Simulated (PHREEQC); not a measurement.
PHREEQC input (ion-association model, phreeqc.dat):

```
SOLUTION 1
  temp 80
  units mmol/kgw
  pH 7 charge
  F 3.559
  K 0.059
  S(6) 0.03
END
```

Output (species under 1e-08 mol/kgw left out):

```
Initial solution 1.

-----------------------------Solution composition------------------------------

	Elements           Molality       Moles

	F                 3.559e-03   3.559e-03
	K                 5.900e-05   5.900e-05
	S(6)              3.000e-05   3.000e-05

----------------------------Description of solution----------------------------

                                       pH  =   3.104      Charge balance
                                       pe  =   4.000
    Specific Conductance (µS/cm,  80°C)  = 827
                        Density (g/cm³)  =   0.97182
                               Volume (L)  =   1.02907
                        Activity of water  =   1.000
                 Ionic strength (mol/kgw)  =   8.980e-04
                       Mass of water (kg)  =   1.000e+00
                 Total alkalinity (eq/kg)  =  -3.560e-03
                       Temperature (°C)  =  80.00
                  Electrical balance (eq)  =   2.094e-18
 Percent error, 100*(Cat-|An|)/(Cat+|An|)  =   0.00
                               Iterations  =   8
                                  Total H  = 1.110160e+02
                                  Total O  = 5.550634e+01

----------------------------Distribution of species----------------------------

                                               Log       Log       Log    mole V
   Species          Molality    Activity  Molality  Activity     Gamma  cm³/mol

   H+              8.156e-04   7.866e-04    -3.089    -3.104    -0.016      0.00
   H2O             5.551e+01   9.999e-01     1.744    -0.000     0.000     18.54
F             3.559e-03
   HF              2.728e-03   2.729e-03    -2.564    -2.564     0.000     13.90
   F-              8.116e-04   7.813e-04    -3.091    -3.107    -0.017     -2.69
   HF2-            9.491e-06   9.138e-06    -5.023    -5.039    -0.016     22.26
K             5.900e-05
   K+              5.898e-05   5.678e-05    -4.229    -4.246    -0.017      9.92
   KSO4-           1.877e-08   1.808e-08    -7.727    -7.743    -0.016     33.86
S(6)          3.000e-05
   SO4-2           2.342e-05   2.016e-05    -4.630    -4.696    -0.065     14.94
   HSO4-           6.561e-06   6.317e-06    -5.183    -5.200    -0.016     41.26
   KSO4-           1.877e-08   1.808e-08    -7.727    -7.743    -0.016     33.86

------------------------------Saturation indices-------------------------------

  Phase               SI** log IAP   log K(353 K,   1 atm)

  H2(g)           -14.43    -17.56   -3.13  H2
  H2O(g)           -0.33     -0.00    0.33  H2O
  O2(g)           -39.17    -42.28   -3.11  O2

**For a gas, SI = log10(fugacity). Fugacity = pressure * phi / 1 atm.
  For ideal gases, phi = 1.
```

Precipitation was switched off in this run. Complexes and solids missing from the database can't appear. At this temperature some constants are extrapolated from 25 °C, and those without enthalpy data are left unchanged. Rows of some solids may be left out of the saturation table. The pe isn't typed and stays at its default of 4, so the indices of metals, sulfur and redox gases mean little. Solids whose constants lack an enthalpy keep their 25 °C log K in the table.
